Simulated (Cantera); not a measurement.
Mixture: 7.23 % C2H4, 19.7 % O2, 73.0 % N2, equivalence ratio 1.1, at 9.87 atm, adiabatic and at constant volume. Ignition delay is the time to a rise of 400 K.

Computed with Cantera and GRI-Mech 3.0 (53 species, 325 reactions). GRI-Mech 3.0 was tuned for natural gas; its chemistry of ethylene as a main component is partial and can be far from experiment.

### Question
Predict: delay at 1300 K; delay at 1375 K; delay at 1450 K; delay at 1525 K; delay at 1600 K; delay at 1675 K; apparent activation energy between 1525 and 1675 K.

### Answer
| Property | Value |
|---|---|
| delay at 1300 K | 94.6 µs |
| delay at 1375 K | 22.3 µs |
| delay at 1450 K | 8.08 µs |
| delay at 1525 K | 4.31 µs |
| delay at 1600 K | 2.77 µs |
| delay at 1675 K | 1.97 µs |
| apparent activation energy between 1525 and 1675 K | 110 kJ/mol |
